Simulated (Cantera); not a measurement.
A freely propagating, adiabatic, planar premixed flame of C2H4 : O2 : N2 = 1 : 2.5 : 9.4 (molar parts), unburnt at 575 K and 0.920 bar; mixture-averaged transport, grid criteria slope 0.08 and curve 0.16, no radiation.

Detailed kinetics in Cantera: GRI-Mech 3.0 (53 species, 325 reactions). GRI-Mech 3.0 was tuned for natural gas; its chemistry of ethylene as a main component is partial and can be far from experiment. Burning velocities carry a grid error of a few per cent, more on coarse grids.

Problem. How do the results move with these cheaper or finer settings: unity-Lewis-number transport; multicomponent transport; multicomponent+Soret transport; grid criteria slope 0.5, curve 1; grid criteria slope 0.25, curve 0.5; grid criteria slope 0.03, curve 0.06?

Solution. 
```csv
setting,laminar burning velocity,thermal thickness,peak x(C2H),peak x(CH3),grid points
as above,261 cm/s,0.241 mm,1.83e-5,0.00157,153
unity-Lewis-number transport,179 cm/s,0.265 mm,1.22e-5,0.00110,151
multicomponent transport,260 cm/s,0.244 mm,1.82e-5,0.00157,153
multicomponent+Soret transport,257 cm/s,0.242 mm,1.79e-5,0.00153,153
"grid criteria slope 0.5, curve 1",275 cm/s,0.288 mm,1.66e-5,0.00149,48
"grid criteria slope 0.25, curve 0.5",266 cm/s,0.256 mm,1.79e-5,0.00155,72
"grid criteria slope 0.03, curve 0.06",258 cm/s,0.237 mm,1.83e-5,0.00158,377
```
The base run took roughly 5 core-seconds.
Unity Lewis numbers drop preferential diffusion, which matters most where H2 and H carry the flame; Soret adds thermal diffusion.
